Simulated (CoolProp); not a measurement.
The fluid at 342.34 K and 9.38 MPa flows at 0.12 m/s in a round tube of 25 mm bore and 1.5 µm roughness, fully developed (64/Re and Nu = 3.66 if laminar; Colebrook and Gnielinski if turbulent). The same conditions are run with several fluids, on thermodynamics alone (safety and materials aside).

Values from CoolProp's reference Helmholtz-energy equation of state of each fluid (water: Wagner 2002; R142b: Lemmon 2006; R1234ze(E): Thol 2016; R141b: Lemmon 2006; benzene: Thol 2012).

Q: Rank water, R142b, R1234ze(E), R141b, benzene by Reynolds number, highest first.

A: R1234ze(E) (23100), R142b (18200), R141b (12200), water (7180), benzene (6480)

```tsv
fluid	Darcy friction factor	pressure drop (Pa/m)	heat-transfer coefficient (W/(m² K))	mass flow (kg/h)
water	0.0339	9.58	1040	208
R142b	0.0266	7.93	288	220
R1234ze(E)	0.0251	7.74	316	227
R141b	0.0294	9.92	256	248
benzene	0.0348	8.38	247	177
```

Transport values come from each fluid's own correlations; those of R142b, R1234ze(E), R141b are estimates that may be off by 10 % or more.
